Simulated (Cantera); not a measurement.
A perfectly stirred reactor is fed with C₂H₆ : O₂ : N₂ = 1 : 4.55 : 17.1 (molar parts), equivalence ratio 0.77, at 10.0 bar; it is adiabatic with a 725 K inlet, and is followed from long to short residence time, starting on the burning branch (τ in s: 0.36, 0.088, 0.022, 0.0052, 0.0013, 0.00031, 7.6e-05, 1.8e-05, 4.5e-06).

Computed with Cantera and GRI-Mech 3.0 (53 species, 325 reactions).

Question: What does this change do: O2 4.55 to 6.1 parts?

Answer: 
| quantity | before | after |
|---|---|---|
| blow-out, bracketed by the residence times tried | burning at 18.0 µs, out at 4.50 µs | burning at 18.0 µs, out at 4.50 µs |
| x(C₂H₆) at τ = 0.360 s | 8.42e-9 | 1.09e-8 |
| x(O₂) at τ = 0.360 s | 0.0422 | 0.101 |
| x(OH) at τ = 0.360 s | 0.00307 | 0.00270 |
| x(H₂O) at τ = 0.360 s | 0.127 | 0.120 |
| x(N₂O) at τ = 0.360 s | 1.15e-6 | 1.39e-6 |
| x(C₂H₆) at τ = 1.30 ms | 1.99e-6 | 2.48e-6 |
| x(O₂) at τ = 1.30 ms | 0.0457 | 0.105 |
| x(OH) at τ = 1.30 ms | 0.00390 | 0.00344 |
| x(H₂O) at τ = 1.30 ms | 0.126 | 0.119 |
| x(N₂O) at τ = 1.30 ms | 1.50e-6 | 1.89e-6 |
